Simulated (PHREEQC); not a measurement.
0.024 g of hydrous ferric oxide (600 m²/g; 0.2 weak and 0.005 strong sites per Fe, Dzombak-Morel constants, diffuse double layer) in 1 kg of water with 0.3 mol/kgw of an inert sodium salt and 2.2e-05 mol/kgw NaAsO2 and 1.7e-05 mol/kgw Na2HAsO4, at 25 °C; the pH is set by adding NaOH or the inert anion's acid. The system is closed to oxygen. No CO2 enters from the air. No solid was allowed to form.

Base run: PHREEQC, ion-association model, wateq4f.dat. Each further column changes one thing. The table gives As sorbed (%).

| pH | base | no electrostatic term (-no_edl) | background salt from 0.3 to 0.03 mol/kgw | oxide from 0.024 to 0.12 g/kgw | 3.6e-05 mol/kgw PbCl2 added |
|---|---|---|---|---|---|
| 3 | 2.7 | 0.0 | 13.7 | 27.8 | 2.7 |
| 3.5 | 7.1 | 0.0 | 23.5 | 52.0 | 7.1 |
| 4.5 | 25.0 | 0.0 | 43.0 | 87.3 | 25.0 |
| 5 | 35.7 | 0.0 | 50.2 | 93.2 | 35.7 |
| 6 | 53.2 | 20.6 | 58.3 | 96.8 | 47.6 |
| 6.5 | 58.3 | 43.5 | 59.9 | 97.3 | 40.2 |
| 7.5 | 54.7 | 72.3 | 53.8 | 97.6 | 10.5 |
| 8 | 44.6 | 77.3 | 42.4 | 97.1 | 5.3 |
| 9 | 25.5 | 59.5 | 18.5 | 90.9 | 0.0 |
| 9.5 | 9.2 | 29.4 | 2.3 | 80.7 | 0.0 |
| 10.5 | 0.0 | 0.7 | 0.0 | 16.0 | 0.0 |
| 11 | 0.0 | 0.0 | 0.0 | 0.0 | 0.0 |

The oxide is taken as insoluble; below pH 4 it would dissolve. The database has no arsenate complexes of Pb.
